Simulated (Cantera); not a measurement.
Input (Python, Cantera) and output of one run.

```python
import numpy as np
import cantera as ct

gas_names = """
    O2 NO2 N NbO2 N2O
""".split()
cond_names = """
    NbO(s) NbO(L) Nb2O5(s) Nb2O5(L) NbO2(I) NbO2(II) NbO2(III) NbO2(L)
""".split()


def load(file, names, dense=False):
    # The tables refer to 1 bar. Condensed volumes are neglected.
    table = {s.name: s for s in ct.Species.list_from_file(file)}
    out = []
    for n in names:
        d = dict(table[n].input_data)
        d["thermo"] = dict(d["thermo"], **{"reference-pressure": 1e5})
        if dense:
            d["equation-of-state"] = {"model": "constant-volume", "density": "1e6 g/cm^3"}
        out.append(ct.Species.from_dict(d))
    return out


species = {s.name: s for s in load("nasa_gas.yaml", gas_names) + load("nasa_condensed.yaml", cond_names)}
# Each term lists the table entries of one substance; the one whose range holds T is used.
reactions = {
    '3 O2(g) + 4 NbO = 2 Nb2O5':
        [(-3, ['O2']), (-4, ['NbO(s)', 'NbO(L)']), (2, ['Nb2O5(s)', 'Nb2O5(L)'])],
    '2 NbO + NO2(g) = N(g) + 2 NbO2(g)':
        [(-2, ['NbO(s)', 'NbO(L)']), (-1, ['NO2']), (1, ['N']), (2, ['NbO2'])],
    '2 N(g) + NbO2 = NbO + N2O(g)':
        [(-2, ['N']), (-1, ['NbO2(I)', 'NbO2(II)', 'NbO2(III)', 'NbO2(L)']), (1, ['NbO(s)', 'NbO(L)']), (1, ['N2O'])],
}


def pick(names, T):
    return next(species[n] for n in names if species[n].thermo.min_temp <= T <= species[n].thermo.max_temp)


results = []
for label, terms in reactions.items():
    print(label)
    print("     T/K   dH/kJ  dS/(J/K)   dG/kJ   log10 K")
    for T in [300, 375, 400, 425, 450, 475, 500]:
        used = [(nu, pick(names, T)) for nu, names in terms]
        dH = sum(nu * s.thermo.h(T) for nu, s in used) / 1e6
        dS = sum(nu * s.thermo.s(T) for nu, s in used) / 1e3
        dG = dH - T * dS / 1e3
        logK = -dG * 1e6 / (ct.gas_constant * T * np.log(10))
        results.append((label, T, dH, dS, dG, logK, [s.name for _, s in used]))
        print(f"{T:8g} {dH:8.1f} {dS:8.1f} {dG:8.1f} {logK:8.2f}")
```

Output:

```
3 O2(g) + 4 NbO = 2 Nb2O5
     T/K   dH/kJ  dS/(J/K)   dG/kJ   log10 K
     300  -2120.4   -524.8  -1963.0   341.78
     375  -2119.2   -521.1  -1923.8   267.96
     400  -2118.6   -519.7  -1910.8   249.52
     425  -2118.0   -518.2  -1897.8   233.24
     450  -2117.4   -516.7  -1884.9   218.78
     475  -2116.7   -515.1  -1872.0   205.85
     500  -2115.9   -513.6  -1859.1   194.22
2 NbO + NO2(g) = N(g) + 2 NbO2(g)
     T/K   dH/kJ  dS/(J/K)   dG/kJ   log10 K
     300    877.8    366.8    767.7  -133.67
     375    876.9    364.2    740.3  -103.12
     400    876.6    363.4    731.2   -95.49
     425    876.3    362.7    722.2   -88.75
     450    876.0    361.9    713.1   -82.77
     475    875.6    361.2    704.1   -77.42
     500    875.3    360.5    695.0   -72.61
2 N(g) + NbO2 = NbO + N2O(g)
     T/K   dH/kJ  dS/(J/K)   dG/kJ   log10 K
     300   -488.5    -95.2   -459.9    80.08
     375   -489.9    -99.5   -452.6    63.05
     400   -490.4   -100.7   -450.1    58.78
     425   -490.9   -101.9   -447.6    55.01
     450   -491.4   -103.0   -445.0    51.66
     475   -491.8   -104.0   -442.5    48.65
     500   -492.3   -104.9   -439.8    45.95
```

Cantera with NASA thermochemical tables; ideal gases at 1 bar, condensed phases pure. NbO: taken at fixed stoichiometry. Condensed species are held in their standard states even where they would react or evaporate.
